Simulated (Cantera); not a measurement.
Input: 1 mol CHF3, 2.4 mol H2, 0.64 mol F2, held at 2048.15 K and 4.90e-5 bar.

Cantera equilibrium calculation (NASA polynomials, part measured and part estimated; ideal gas, pure solids and liquids). Candidate condensed phases: C, C6H6, C7H8, C8H18; 95 gas species. Rates play no part.

Base state: HF 0.807, H 0.0983, H2 0.0943, F 0.000419, C2H2 (acetylene) 9.89e-5 (mole fractions); condensed: C(graphite).

Problem. What changes in the equilibrium state with this change: CHF3 replaced by CCl4?

Solution. 
```csv
species,before,after
HCl,0,0.338
Cl,0,0.302
HF,0.807,0.205
H2,0.0943,0.0702
H,0.0983,0.0849
F,0.000419,0.000123
C2H2 (acetylene),9.89e-5,7.37e-5
"C(graphite), mol",0.999,0.999
```
